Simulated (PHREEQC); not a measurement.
## Hard or scaling water

Solution (20 °C): 0.024 mol CaCl2, 0.0019 mol Na2SO4, 4.2e-07 mol H4SiO4 and 0.0025 mol HCl per kg of water. Closed to the air; pH follows from the charge balance.

Equilibrium calculation in PHREEQC: Pitzer model, pitzer.dat.

Q: Give the saturation index SI = log(IAP/K) of Halite (NaCl), Gypsum (CaSO4:2H2O), SiO2(a) (SiO2), before anything precipitates. Which could form?

A: Halite -5.49; Gypsum -0.79; SiO2(a) -3.66. All of them are undersaturated. (pH 2.71.)
